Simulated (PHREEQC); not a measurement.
PHREEQC input (ion-association model, wateq4f.dat):

```
SOLUTION 1
  temp 25
  units mol/kgw
  pH 7 charge
  S(6) 0.150043
  Mn(2) 4.3e-05
END
```

Output (species under 1e-10 mol/kgw left out):

```
Initial solution 1.

-----------------------------Solution composition------------------------------

	Elements           Molality       Moles

	Mn(2)             4.300e-05   4.300e-05
	S(6)              1.500e-01   1.500e-01

----------------------------Description of solution----------------------------

                                       pH  =   0.859      Charge balance
                                       pe  =   4.000
                        Activity of water  =   0.995
                 Ionic strength (mol/kgw)  =   1.968e-01
                       Mass of water (kg)  =   1.000e+00
                 Total alkalinity (eq/kg)  =  -3.000e-01
                       Temperature (°C)  =  25.00
                  Electrical balance (eq)  =  -2.082e-16
 Percent error, 100*(Cat-|An|)/(Cat+|An|)  =  -0.00
                               Iterations  =   9
                                  Total H  = 1.113124e+02
                                  Total O  = 5.610639e+01

----------------------------Distribution of species----------------------------

                                               Log       Log       Log    mole V
   Species          Molality    Activity  Molality  Activity     Gamma  cm³/mol

   H+              1.733e-01   1.384e-01    -0.761    -0.859    -0.098      0.00
   H2O             5.551e+01   9.945e-01     1.744    -0.002     0.000     18.07
Mn(2)         4.300e-05
   Mn+2            3.106e-05   1.022e-05    -4.508    -4.991    -0.483     (0)
   MnSO4           1.194e-05   1.249e-05    -4.923    -4.903     0.020     (0)
S(6)          1.500e-01
   HSO4-           1.267e-01   9.247e-02    -0.897    -1.034    -0.137     (0)
   SO4-2           2.337e-02   6.874e-03    -1.631    -2.163    -0.531     (0)
   MnSO4           1.194e-05   1.249e-05    -4.923    -4.903     0.020     (0)

------------------------------Saturation indices-------------------------------

  Phase               SI** log IAP   log K(298 K,   1 atm)

  Birnessite      -37.16      6.44   43.60  MnO2
  H2(g)            -9.72    -12.87   -3.15  H2
  H2O(g)           -1.51     -0.00    1.51  H2O
  Hausmannite     -61.14     -0.11   61.03  Mn3O4
  Manganite       -23.76      1.58   25.34  MnOOH
  MnSO4            -9.82     -7.15    2.67  MnSO4
  Nsutite         -36.12      6.44   42.56  MnO2
  O2(g)           -63.76    -66.65   -2.89  O2
  Pyrochroite     -18.48     -3.28   15.20  Mn(OH)2
  Pyrolusite      -34.94      6.44   41.38  MnO2

**For a gas, SI = log10(fugacity). Fugacity = pressure * phi / 1 atm.
  For ideal gases, phi = 1.
```

This is a speciation only: nothing precipitates in the calculation. Species that the database lacks are ignored. Rows of some solids may be left out of the saturation table. The pe isn't typed and stays at its default of 4, so the indices of metals, sulfur and redox gases mean little.
